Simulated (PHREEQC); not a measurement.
PHREEQC input (ion-association model, phreeqc.dat):

```
SOLUTION 1
  temp 40
  units mmol/kgw
  pH 7 charge
  Cl 9.8
  Pb 1.3
  Na 7.2
END
```

Output:

```
Initial solution 1.

-----------------------------Solution composition------------------------------

	Elements           Molality       Moles

	Cl                9.800e-03   9.800e-03
	Na                7.200e-03   7.200e-03
	Pb                1.300e-03   1.300e-03

----------------------------Description of solution----------------------------

                                       pH  =   5.447      Charge balance
                                       pe  =   4.000
    Specific Conductance (µS/cm,  40°C)  = 1530
                        Density (g/cm³)  =   0.99283
                               Volume (L)  =   1.00801
                        Activity of water  =   1.000
                 Ionic strength (mol/kgw)  =   1.042e-02
                       Mass of water (kg)  =   1.000e+00
                 Total alkalinity (eq/kg)  =  -1.261e-18
                       Temperature (°C)  =  40.00
                  Electrical balance (eq)  =   1.618e-17
 Percent error, 100*(Cat-|An|)/(Cat+|An|)  =   0.00
                               Iterations  =   7
                                  Total H  = 1.110124e+02
                                  Total O  = 5.550622e+01

----------------------------Distribution of species----------------------------

                                               Log       Log       Log    mole V
   Species          Molality    Activity  Molality  Activity     Gamma  cm³/mol

   H+              3.923e-06   3.570e-06    -5.406    -5.447    -0.041      0.00
   OH-             9.155e-09   8.200e-09    -8.038    -8.086    -0.048     -3.70
   H2O             5.551e+01   9.997e-01     1.744    -0.000     0.000     18.16
Cl            9.800e-03
   Cl-             9.460e-03   8.480e-03    -2.024    -2.072    -0.047     18.36
   PbCl+           3.337e-04   2.995e-04    -3.477    -3.524    -0.047      8.46
   PbCl2           3.076e-06   3.083e-06    -5.512    -5.511     0.001     35.97
   PbCl3-          2.527e-08   2.268e-08    -7.597    -7.644    -0.047     67.46
   PbCl4-2         1.583e-10   1.028e-10    -9.801    -9.988    -0.188    103.42
H(0)          1.561e-22
   H2              7.806e-23   7.825e-23   -22.108   -22.107     0.001     28.59
Na            7.200e-03
   Na+             7.200e-03   6.474e-03    -2.143    -2.189    -0.046     -0.74
   NaOH            5.296e-21   5.309e-21   -20.276   -20.275     0.001     (0)
O(0)          0.000e+00
   O2              0.000e+00   0.000e+00   -43.559   -43.558     0.001     31.40
Pb            1.300e-03
   Pb+2            9.592e-04   6.227e-04    -3.018    -3.206    -0.188    -15.51
   PbCl+           3.337e-04   2.995e-04    -3.477    -3.524    -0.047      8.46
   PbOH+           3.788e-06   3.400e-06    -5.422    -5.468    -0.047     (0)
   PbCl2           3.076e-06   3.083e-06    -5.512    -5.511     0.001     35.97
   Pb2OH+3         1.253e-07   4.740e-08    -6.902    -7.324    -0.422     (0)
   PbCl3-          2.527e-08   2.268e-08    -7.597    -7.644    -0.047     67.46
   Pb(OH)2         3.696e-10   3.705e-10    -9.432    -9.431     0.001     (0)
   PbCl4-2         1.583e-10   1.028e-10    -9.801    -9.988    -0.188    103.42
   Pb3(OH)4+2      2.569e-11   1.668e-11   -10.590   -10.778    -0.188     (0)
   Pb(OH)3-        1.327e-15   1.191e-15   -14.877   -14.924    -0.047     (0)
   Pb(OH)4-2       1.177e-21   7.642e-22   -20.929   -21.117    -0.188     (0)

------------------------------Saturation indices-------------------------------

  Phase               SI** log IAP   log K(313 K,   1 atm)

  H2(g)           -18.98    -22.11   -3.13  H2
  H2O(g)           -1.14     -0.00    1.14  H2O
  Halite           -5.84     -4.26    1.58  NaCl
  O2(g)           -40.57    -43.56   -2.98  O2
  Pb(OH)2           0.03      7.69    7.66  Pb(OH)2

**For a gas, SI = log10(fugacity). Fugacity = pressure * phi / 1 atm.
  For ideal gases, phi = 1.
```

No solid was allowed to form. Away from 25 °C the constants follow the database's enthalpies or fits; those with neither stay at their 25 °C values. Rows of some solids may be left out of the saturation table. The pe isn't typed and stays at its default of 4, so the indices of metals, sulfur and redox gases mean little. Solids whose constants lack an enthalpy keep their 25 °C log K in the table.
